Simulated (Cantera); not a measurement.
Input (Python, Cantera):

```python
import numpy as np
import cantera as ct

gas = ct.Solution("gri30.yaml")
gas.TPX = 1675, 430000, {'C2H4': 1, 'O2': 1.88, 'N2': 7.05}
reactor = ct.IdealGasConstPressureReactor(gas, energy="on", clone=False)
net = ct.ReactorNet([reactor])
net.rtol, net.atol = 1e-08, 1e-16
show = ['C2H4', 'O2', 'CO2', 'NO2', 'HCO', 'C2H6']
times = np.geomspace(7e-06, 1, 16)

steps = ct.SolutionArray(gas, extra=["t"])
rows = []
print(f"{'t/s':>10s}{'T/K':>9s}{'P/Pa':>11s}" + "".join(f"{s:>11s}" for s in show))
for t in times:
    while net.time < t:
        t_next = net.step()
        steps.append(gas.state, t=t_next)
    rows.append([np.interp(t, steps.t, y) for y in (steps.T, steps.P, *steps(*show).X.T)])
    print(f"{t:10.3e}{rows[-1][0]:9.1f}{rows[-1][1]:11.4g}" + "".join(f"{x:11.3e}" for x in rows[-1][2:]))
rate = np.gradient(steps.T, steps.t)
print("integrator steps:", len(steps.t))
if steps.T.max() > steps.T[0] + 200:
    print(f"time of steepest temperature rise: {steps.t[rate.argmax()]:.4e} s")
gas.TPX = 1675, 430000, {'C2H4': 1, 'O2': 1.88, 'N2': 7.05}
gas.equilibrate("HP")
print(f"equilibrium (HP): T = {gas.T:.1f} K  " + "  ".join(f"{s} {gas[s].X[0]:.3e}" for s in show))
```

Result:

```
       t/s      T/K       P/Pa       C2H4         O2        CO2        NO2        HCO       C2H6
 7.000e-06   2943.9    4.3e+05  4.388e-16  3.136e-03  3.170e-02  4.173e-08  1.090e-06  6.868e-22
 1.544e-05   2992.1    4.3e+05  5.361e-19  2.482e-03  3.306e-02  7.295e-08  1.015e-06  2.608e-24
 3.407e-05   3029.1    4.3e+05  9.956e-19  2.016e-03  3.341e-02  1.309e-07  9.613e-07  5.513e-24
 7.518e-05   3037.0    4.3e+05  1.258e-18  1.820e-03  3.332e-02  2.276e-07  9.456e-07  7.397e-24
 1.659e-04   3032.9    4.3e+05  1.333e-18  1.724e-03  3.304e-02  3.441e-07  9.428e-07  7.996e-24
 3.659e-04   3030.3    4.3e+05  1.368e-18  1.677e-03  3.288e-02  4.052e-07  9.416e-07  8.284e-24
 8.073e-04   3030.0    4.3e+05  1.372e-18  1.672e-03  3.286e-02  4.118e-07  9.415e-07  8.316e-24
 1.781e-03   3030.0    4.3e+05  1.372e-18  1.672e-03  3.286e-02  4.118e-07  9.415e-07  8.316e-24
 3.930e-03   3030.0    4.3e+05  1.372e-18  1.672e-03  3.286e-02  4.118e-07  9.415e-07  8.316e-24
 8.670e-03   3030.0    4.3e+05  1.372e-18  1.672e-03  3.286e-02  4.118e-07  9.415e-07  8.316e-24
 1.913e-02   3030.0    4.3e+05  1.372e-18  1.672e-03  3.286e-02  4.118e-07  9.415e-07  8.316e-24
 4.220e-02   3030.0    4.3e+05  1.372e-18  1.672e-03  3.286e-02  4.118e-07  9.415e-07  8.316e-24
 9.311e-02   3030.0    4.3e+05  1.372e-18  1.672e-03  3.286e-02  4.118e-07  9.415e-07  8.316e-24
 2.054e-01   3030.0    4.3e+05  1.372e-18  1.672e-03  3.286e-02  4.118e-07  9.415e-07  8.316e-24
 4.533e-01   3030.0    4.3e+05  1.372e-18  1.672e-03  3.286e-02  4.118e-07  9.415e-07  8.316e-24
 1.000e+00   3030.0    4.3e+05  1.372e-18  1.672e-03  3.286e-02  4.118e-07  9.415e-07  8.316e-24
integrator steps: 1480
time of steepest temperature rise: 4.5445e-06 s
equilibrium (HP): T = 3030.0 K  C2H4 1.451e-18  O2 1.672e-03  CO2 3.286e-02  NO2 4.118e-07  HCO 9.415e-07  C2H6 1.123e-23
```

Detailed kinetics in Cantera: GRI-Mech 3.0 (53 species, 325 reactions). GRI-Mech 3.0 was tuned for natural gas; its chemistry of ethylene as a main component is partial and can be far from experiment. Above 3000 K some thermodynamic fits are extrapolated.
